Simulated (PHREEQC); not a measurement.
**Geothermal or formation water: speciation**

Model water analysis in mmol/kgw, 30 °C, pH 6.28:

```tsv
constituent	mmol/kgw
Na	72.1
K	0.205
Ca	2.65
Mg	2.43
Cl	77.9
S(6)	0.77
Alkalinity (meq/kgw)	0.00017
Sr	0.0437
```

Cl is adjusted to close the charge balance.
Valence states are taken as typed.

Equilibrium calculation in PHREEQC: Pitzer model, pitzer.dat.

Question: Give the saturation index SI = log(IAP/K) of Halite (NaCl), Gypsum (CaSO4:2H2O), before anything precipitates. Which could form?

Answer: Halite -4.04; Gypsum -2.03. All of them are undersaturated.
